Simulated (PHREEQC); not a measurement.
Predominance of Ca at 25 °C: total Ca 1e-05 mol/kgw, in an inert sodium salt; pH is set by adding NaOH or an inert acid, and the ionic strength runs from 0.10 to 0.52 mol/kgw over the map. No CO2 enters from the air. The second axis is log10 of total P in mol/kgw; Ca is present as Ca, under 0.21 atm of O2. The run lets Portlandite, Hydroxyapatite precipitate or redissolve, and no other solid.  Each point names the form that holds most of the Ca.

Computed with PHREEQC (ion-association model, wateq4f.dat).

```
log total P | pH from 2 to 12 in steps of 0.62
  -1.2 | 11111111444333333
 -1.53 | 11111111144223333
 -1.87 | 11111111111222333
  -2.2 | 11111111111222222
 -2.53 | 11111111111222222
 -2.87 | 11111111111222222
  -3.2 | 11111111111122222
 -3.53 | 11111111111122222
 -3.87 | 11111111111112222
  -4.2 | 11111111111112222
 -4.53 | 11111111111112222
 -4.87 | 11111111111111222
  -5.2 | 11111111111111122
```

Key: 1 = Ca+2, 2 = Hydroxyapatite (solid), 3 = CaPO4-, 4 = CaHPO4 (aq).

Phases and species missing from the database can't appear, and slow reactions may keep a real system off this map. H3PO4, which wateq4f.dat lacks, is added to it with the constant of phreeqc.dat.
